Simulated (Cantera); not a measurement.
Source: NASA polynomial tables (part measured, part estimated), evaluated in Cantera. Values are per mole of reaction as written; species without (g) are pure solids or liquids, kept so even where they would boil at 1 bar. TiC: taken at fixed stoichiometry.

6 TiCl3(g) + TiC → 7 TiCl2 + CCl4(g)

| T (K) | ΔH° (kJ) | ΔS° (J/K) | ΔG° (kJ) | log10 K |
|---|---|---|---|---|
| 998 | … | … | … | … |
| 1023 | -203.6 | -872.8 | 689.3 | -35.20 |
| 1048 | … | … | … | … |
| 1073 | -196.1 | -865.7 | 732.8 | -35.67 |
| 1098 | -192.2 | -862.1 | 754.4 | -35.89 |

### Question
Some entries are withheld; supply them.

### Answer

- 998, ΔH° (kJ): -207.2
- 998, ΔS° (J/K): -876.4
- 998, ΔG° (kJ): 667.5
- 998, log10 K: -34.93
- 1048, ΔH° (kJ): -199.9
- 1048, ΔS° (J/K): -869.3
- 1048, ΔG° (kJ): 711.1
- 1048, log10 K: -35.44
